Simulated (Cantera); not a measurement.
Mixture: 3.23 % C2H4, 22.5 % O2, 74.2 % N2, at 101000 Pa, adiabatic and at constant pressure. Ignition delay is the time to a rise of 400 K.

Cantera simulation using GRI-Mech 3.0 (53 species, 325 reactions); the numbers are that mechanism's predictions, not measurements. GRI-Mech 3.0 was tuned for natural gas; its chemistry of ethylene as a main component is partial and can be far from experiment. Where the delays flatten at high temperature, the 400 K rule measures the pace of heat release, not the induction time.

### Question
Predict: delay at 1225 K; delay at 1425 K; delay at 1625 K; delay at 1825 K; delay at 2025 K; apparent activation energy between 1825 and 2025 K.

### Answer
| Property | Result |
|---|---|
| delay at 1225 K | 0.238 ms |
| delay at 1425 K | 57.7 µs |
| delay at 1625 K | 26.6 µs |
| delay at 1825 K | 15.1 µs |
| delay at 2025 K | 9.68 µs |
| apparent activation energy between 1825 and 2025 K | 68 kJ/mol |
